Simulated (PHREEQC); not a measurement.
Predominance of Fe at 25 °C: total Fe 4e-06 mol/kgw, in an inert sodium salt; pH is set by adding NaOH or an inert acid, and the ionic strength runs from 0.010 to 0.43 mol/kgw over the map. No CO2 enters from the air. The second axis is log10 of total P in mol/kgw; Fe is present as Fe(3), under 0.21 atm of O2. The run lets Goethite, Strengite precipitate or redissolve, and no other solid.  Each point names the form that holds most of the Fe.

Model: ion-association model, wateq4f.dat, run in PHREEQC.

```
log total P | pH from 2 to 12 in steps of 0.62
  -1.2 | c b b b b a a a a a a a a a a a a
  -1.7 | c b b b a a a a a a a a a a a a a
  -2.2 | c b b a a a a a a a a a a a a a a
  -2.7 | c b a a a a a a a a a a a a a a a
  -3.2 | c a a a a a a a a a a a a a a a a
  -3.7 | c a a a a a a a a a a a a a a a a
  -4.2 | a a a a a a a a a a a a a a a a a
  -4.7 | a a a a a a a a a a a a a a a a a
  -5.2 | a a a a a a a a a a a a a a a a a
  -5.7 | a a a a a a a a a a a a a a a a a
  -6.2 | a a a a a a a a a a a a a a a a a
  -6.7 | a a a a a a a a a a a a a a a a a
  -7.2 | a a a a a a a a a a a a a a a a a
```

Key: a = Goethite (solid), b = Strengite (solid), c = FeH2PO4+2.

Phases and species missing from the database can't appear, and slow reactions may keep a real system off this map. H3PO4, which wateq4f.dat lacks, is added to it with the constant of phreeqc.dat.
